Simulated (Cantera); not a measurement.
A Cantera script and what it prints.

```python
import numpy as np
import cantera as ct

gas_names = """
    O2 H2O
""".split()
cond_names = """
    Fe(c) FeO(s) Fe(OH)2(s) Fe(OH)3(s) Fe2O3(s) Fe3O4(s)
""".split()


# ... load() reads the species with a 1 bar reference pressure and builds the phases ...
species = {s.name: s for s in load("nasa_gas.yaml", gas_names) + load("nasa_condensed.yaml", cond_names)}
T = 1425
g = {n: (s.thermo.h(T) - T * s.thermo.s(T)) / (ct.gas_constant * T * np.log(10)) for n, s in species.items()}
valid = cond_names  # the entries whose range holds T


def stable(la, lb):
    # potentials (over RT ln 10) of the two non-metals from log10 p(O2) and log10 p(H2O) in bar
    mu = {}
    mu["O"] = (g["O2"] + la) / 2
    mu["H"] = (g["H2O"] + lb - 1 * mu["O"]) / 2
    cost = {}
    for n in valid:
        c = species[n].composition
        cost[n] = (g[n] - sum(c.get(e, 0) * m for e, m in mu.items())) / c["Fe"]
    return min(cost, key=cost.get)


results = []
for lb in [0, -1, -2, -3, -4, -5, -6, -7, -8, -9, -10]:
    row = [stable(la, lb) for la in [-18, -16.9, -15.9, -14.8, -13.8, -12.7, -11.7, -10.6, -9.6, -8.5, -7.4, -6.4, -5.3, -4.3, -3.2, -2.2, -1.1, -0.1, 1]]
    results.append(row)
    print(f"{lb:6.1f}  " + " ".join(f"{valid.index(n):x}" for n in row))
print("key: " + ", ".join(f"{i:x} {n}" for i, n in enumerate(valid)))
```

Output:

```
   0.0  0 0 0 0 0 1 1 1 1 5 5 5 5 5 5 4 4 4 4
  -1.0  0 0 0 0 0 1 1 1 1 5 5 5 5 5 5 4 4 4 4
  -2.0  0 0 0 0 0 1 1 1 1 5 5 5 5 5 5 4 4 4 4
  -3.0  0 0 0 0 0 1 1 1 1 5 5 5 5 5 5 4 4 4 4
  -4.0  0 0 0 0 0 1 1 1 1 5 5 5 5 5 5 4 4 4 4
  -5.0  0 0 0 0 0 1 1 1 1 5 5 5 5 5 5 4 4 4 4
  -6.0  0 0 0 0 0 1 1 1 1 5 5 5 5 5 5 4 4 4 4
  -7.0  0 0 0 0 0 1 1 1 1 5 5 5 5 5 5 4 4 4 4
  -8.0  0 0 0 0 0 1 1 1 1 5 5 5 5 5 5 4 4 4 4
  -9.0  0 0 0 0 0 1 1 1 1 5 5 5 5 5 5 4 4 4 4
 -10.0  0 0 0 0 0 1 1 1 1 5 5 5 5 5 5 4 4 4 4
key: 0 Fe(c), 1 FeO(s), 2 Fe(OH)2(s), 3 Fe(OH)3(s), 4 Fe2O3(s), 5 Fe3O4(s)
```

Cantera with NASA thermochemical tables; ideal gases at 1 bar, condensed phases pure. FeO: taken at fixed stoichiometry. Part of the grid cannot be reached: there another gas would pass 10 bar, or a non-metal would condense.
